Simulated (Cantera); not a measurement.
Cantera run:

```python
import numpy as np
import cantera as ct

gas_names = [...]  # 109 gases of nasa_gas.yaml made of C, Cl, H, Si
cond_names = """
    C(gr) C6H6(L) C7H8(L) C8H18(L),n-octa Si(cr) Si(L) SiC(b)
""".split()


# ... load() reads the species with a 1 bar reference pressure and builds the phases ...
atoms = {
    'CH3SiCl3': {'C': 1, 'H': 3, 'Si': 1, 'CL': 3},
    'H2': {'H': 2},
}
top_T = {'C(gr)': 4500, 'SiC(b)': 3050}  # K; cautious upper limits of use, not melting points


# ... equilibrate(T, P, feed) seeds the gas with the atoms and calls Mixture.equilibrate('TP', solver="gibbs", rtol=1e-10, max_steps=50000) ...
results = []
P = 14000  # Pa
for T in [973, 1123, 1273, 1423, 1573, 1723, 1873, 2023, 2173]:
    for m in [1.3, 2.6, 5.5, 11, 24, 50, 100, 220, 460, 950, 2000]:
        feed = {'CH3SiCl3': 1, 'H2': m}  # mol
        mix = equilibrate(T, P, feed)
        results.append((T, P, feed, dict(zip(mix.species_names, mix.species_moles))))

for T, P, feed, n in results:
    print(f"{T:7g} {feed['H2']:10.4g}  " + (" + ".join(c for c in cond_names if n.get(c, 0) > 1e-12) or "gas only"))
```

Output:

```
    973        1.3  C(gr) + SiC(b)
    973        2.6  C(gr) + SiC(b)
    973        5.5  C(gr) + SiC(b)
    973         11  C(gr) + SiC(b)
    973         24  SiC(b)
    973         50  SiC(b)
    973        100  SiC(b)
    973        220  SiC(b)
    973        460  SiC(b)
    973        950  SiC(b)
    973       2000  SiC(b)
   1123        1.3  C(gr) + SiC(b)
   1123        2.6  C(gr) + SiC(b)
   1123        5.5  C(gr) + SiC(b)
   1123         11  C(gr) + SiC(b)
   1123         24  SiC(b)
   1123         50  SiC(b)
   1123        100  SiC(b)
   1123        220  SiC(b)
   1123        460  SiC(b)
   1123        950  SiC(b)
   1123       2000  SiC(b)
   1273        1.3  C(gr) + SiC(b)
   1273        2.6  C(gr) + SiC(b)
   1273        5.5  C(gr) + SiC(b)
   1273         11  C(gr) + SiC(b)
   1273         24  SiC(b)
   1273         50  SiC(b)
   1273        100  SiC(b)
   1273        220  SiC(b)
   1273        460  SiC(b)
   1273        950  SiC(b)
   1273       2000  SiC(b)
   1423        1.3  C(gr) + SiC(b)
   1423        2.6  C(gr) + SiC(b)
   1423        5.5  C(gr) + SiC(b)
   1423         11  C(gr) + SiC(b)
   1423         24  SiC(b)
   1423         50  SiC(b)
   1423        100  SiC(b)
   1423        220  SiC(b)
   1423        460  SiC(b)
   1423        950  SiC(b)
   1423       2000  SiC(b)
   1573        1.3  C(gr) + SiC(b)
   1573        2.6  C(gr) + SiC(b)
   1573        5.5  C(gr) + SiC(b)
   1573         11  C(gr) + SiC(b)
   1573         24  C(gr) + SiC(b)
   1573         50  SiC(b)
   1573        100  SiC(b)
   1573        220  SiC(b)
   1573        460  SiC(b)
   1573        950  SiC(b)
   1573       2000  SiC(b)
   1723        1.3  C(gr) + SiC(b)
   1723        2.6  C(gr) + SiC(b)
   1723        5.5  C(gr) + SiC(b)
   1723         11  C(gr) + SiC(b)
   1723         24  C(gr) + SiC(b)
   1723         50  SiC(b)
   1723        100  SiC(b)
   1723        220  SiC(b)
   1723        460  SiC(b)
   1723        950  SiC(b)
   1723       2000  SiC(b)
   1873        1.3  C(gr) + SiC(b)
   1873        2.6  C(gr) + SiC(b)
   1873        5.5  C(gr) + SiC(b)
   1873         11  C(gr) + SiC(b)
   1873         24  C(gr) + SiC(b)
   1873         50  SiC(b)
   1873        100  SiC(b)
   1873        220  SiC(b)
   1873        460  SiC(b)
   1873        950  SiC(b)
   1873       2000  SiC(b)
   2023        1.3  C(gr) + SiC(b)
   2023        2.6  C(gr) + SiC(b)
   2023        5.5  C(gr) + SiC(b)
   2023         11  C(gr) + SiC(b)
   2023         24  C(gr) + SiC(b)
   2023         50  SiC(b)
   2023        100  SiC(b)
   2023        220  SiC(b)
   2023        460  SiC(b)
   2023        950  SiC(b)
   2023       2000  SiC(b)
   2173        1.3  C(gr) + SiC(b)
   2173        2.6  C(gr) + SiC(b)
   2173        5.5  C(gr) + SiC(b)
   2173         11  C(gr) + SiC(b)
   2173         24  SiC(b)
   2173         50  SiC(b)
   2173        100  SiC(b)
   2173        220  SiC(b)
   2173        460  SiC(b)
   2173        950  SiC(b)
   2173       2000  gas only
```

Equilibrium computed with Cantera from the NASA thermochemical tables; the gas is ideal and each condensed phase is pure. The feed counts by its element totals alone. The tables' values for SiCl3 are old estimates.
